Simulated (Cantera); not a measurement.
Feed: 1 mol TiN, 0.23 mol C, 1.7 mol H₂, at 2173.15 K and 34000 Pa.

Cantera equilibrium calculation (NASA polynomials, part measured and part estimated; ideal gas, pure solids and liquids). Candidate condensed phases: C, C₆H₆, C₇H₈, C₈H₁₈, Ti, TiC, TiN; 93 gas species. Mutual solubility and eutectic melting of coexisting phases are not modelled. TiN, TiC: taken at fixed stoichiometry. Condensed phases not in the tables: solid solutions among these carbides, nitrides and lower oxides. Rates play no part.

Base state: H₂ 0.929, N₂ 0.0628, H 0.00798, HCN 0.000294, HNC 2.23e-5 (mole fractions); condensed: TiC(s) + TiN(s).

Question: What changes in the equilibrium state with this change: C from 0.23 to 0.0041 mol?

Answer: 
| species | before | after |
|---|---|---|
| H₂ | 0.929 | 0.991 |
| H | 0.00798 | 0.00824 |
| N₂ | 0.0628 | 0.00120 |
| HCN | 0.000294 | 5.79e-6 |
| HNC | 2.23e-5 | 4.39e-7 |
| TiC(s), mol | 0.229 | 0.00409 |
| TiN(s), mol | 0.771 | 0.996 |

Question: What changes in the equilibrium state with this change: temperature from 2173.15 K to 1600 K?

Answer: 
| species | before | after |
|---|---|---|
| H₂ | 0.929 | 0.936 |
| N₂ | 0.0628 | 0.0628 |
| HCN | 0.000294 | 0.000387 |
| H | 0.00798 | 9.02e-5 |
| CH₄ | 3.61e-6 | 0.000379 |
| C₂H₂ (acetylene) | 3.99e-6 | 1.56e-5 |
| HNC | 2.23e-5 | 8.85e-6 |
| TiC(s), mol | 0.229 | 0.229 |
| TiN(s), mol | 0.771 | 0.771 |
